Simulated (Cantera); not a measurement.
Reactions in the system Cr-H-N-O

Source: NASA polynomial tables (part measured, part estimated), evaluated in Cantera. Values are per mole of reaction as written; species without (g) are pure solids or liquids, kept so even where they would boil at 1 bar.

2 CrO3(g) + 2 CrN + 3 H2(g) = 2 NH3(g) + 2 Cr2O3

```tsv
T (K)	ΔH° (kJ)	ΔS° (J/K)	ΔG° (kJ)	log10 K
1023	-1540.9	-454.1	-1076.3	54.96
1173	-1538.6	-452.1	-1008.4	44.90
1323	-1535.8	-449.8	-940.7	37.14
1473	-1532.4	-447.4	-873.4	30.97
1623	-1528.6	-444.9	-806.5	25.96
1773	-1524.3	-442.4	-740.0	21.80
```
